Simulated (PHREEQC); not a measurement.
# Brine: speciation

Consider water at 20 °C with 0.0011 mol/kgw LiBr and 0.16 mol/kgw SrCl2. Closed to the air; pH follows from the charge balance.

Model: ion-association model, phreeqc.dat, run in PHREEQC.

Each row changes one thing in this solution. This is a speciation only: nothing precipitates in the calculation.

| case | pH | SrOH+ (mol/kgw) |
|---|---|---|
| as made | 6.99 | 3.03e-8 |
| SrCl2 from 0.16 to 0.144 mol/kgw | 6.99 | ___ |
| LiBr from 0.0011 to 0.00055 mol/kgw | 6.99 | 3.03e-8 |
| 0.061 mol/kgw NaOH added | 12.65 | ___ |
| LiBr replaced by Li2SO4 at the same molality | 6.99 | ___ |

Task: Complete the blanks.

Result: 
- SrCl2 from 0.16 to 0.144 mol/kgw, SrOH+ (mol/kgw): 2.80e-8
- 0.061 mol/kgw NaOH added, SrOH+ (mol/kgw): 0.0128
- LiBr replaced by Li2SO4 at the same molality, SrOH+ (mol/kgw): 3.04e-8

Some of these states are supersaturated (in Celestite, for instance).
